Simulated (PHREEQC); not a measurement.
Part of a PHREEQC output (ion-association model, wateq4f.dat) (species under 1e-09 mol/kgw left out):

```
Initial solution 1.

-----------------------------Solution composition------------------------------

	Elements           Molality       Moles

	N(5)              8.400e-04   8.400e-04
	P                 2.800e-02   2.800e-02
	Si                2.900e-06   2.900e-06

----------------------------Description of solution----------------------------

                                       pH  =   1.955      Charge balance
                                       pe  =   4.000
                        Activity of water  =   0.999
                 Ionic strength (mol/kgw)  =   1.222e-02
                       Mass of water (kg)  =   1.000e+00
                 Total alkalinity (eq/kg)  =  -2.884e-02
                       Temperature (°C)  =  25.00
                  Electrical balance (eq)  =   2.062e-16
 Percent error, 100*(Cat-|An|)/(Cat+|An|)  =   0.00
                               Iterations  =   9
                                  Total H  = 1.110973e+02
                                  Total O  = 5.562075e+01

----------------------------Distribution of species----------------------------

                                               Log       Log       Log    mole V
   Species          Molality    Activity  Molality  Activity     Gamma  cm³/mol

   H+              1.222e-02   1.108e-02    -1.913    -1.955    -0.042      0.00
   H2O             5.551e+01   9.993e-01     1.744    -0.000     0.000     18.07
N(5)          8.400e-04
   NO3-            8.400e-04   7.472e-04    -3.076    -3.127    -0.051     (0)
P             2.800e-02
   H3PO4           1.662e-02   1.666e-02    -1.779    -1.778     0.001     (0)
   H2PO4-          1.138e-02   1.021e-02    -1.944    -1.991    -0.047     (0)
   HPO4-2          8.878e-08   5.720e-08    -7.052    -7.243    -0.191     (0)
Si            2.900e-06
   H4SiO4          2.900e-06   2.908e-06    -5.538    -5.536     0.001     (0)

------------------------------Saturation indices-------------------------------

  Phase               SI** log IAP   log K(298 K,   1 atm)

  Chalcedony       -1.98     -5.54   -3.55  SiO2
  Cristobalite     -1.95     -5.54   -3.59  SiO2
  H2(g)           -11.91    -15.06   -3.15  H2
  H2O(g)           -1.51     -0.00    1.51  H2O
  O2(g)           -59.37    -62.26   -2.89  O2
  Quartz           -1.56     -5.54   -3.98  SiO2
  Silicagel        -2.52     -5.54   -3.02  SiO2
  SiO2(a)          -2.82     -5.54   -2.71  SiO2

**For a gas, SI = log10(fugacity). Fugacity = pressure * phi / 1 atm.
  For ideal gases, phi = 1.
```

### Question
What share of the P does its main species hold, and what mean charge does dissolved P carry?

### Answer
H3PO4 holds 59 % of the P; over all its species the charge per P is -0.41.

This is a speciation only: nothing precipitates in the calculation. H3PO4, which wateq4f.dat lacks, is added to it with the constant of phreeqc.dat. Rows of some solids may be left out of the saturation table. The pe isn't typed and stays at its default of 4, so the indices of metals, sulfur and redox gases mean little.
